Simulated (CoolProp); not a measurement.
Diethyl ether at 334.08 K and 0.134 MPa is throttled through a valve to 0.0368 MPa with no heat exchange. Each further row changes one setting.

Model: reference Helmholtz-energy equation of state, Thol 2014, in CoolProp.

```tsv
case	temperature change (K)	final density (kg/m³)
as stated	-2.7	1.00
outlet pressure 0.011 MPa	-3.3	0.298
outlet pressure 0.0478 MPa	-2.4	1.30
```
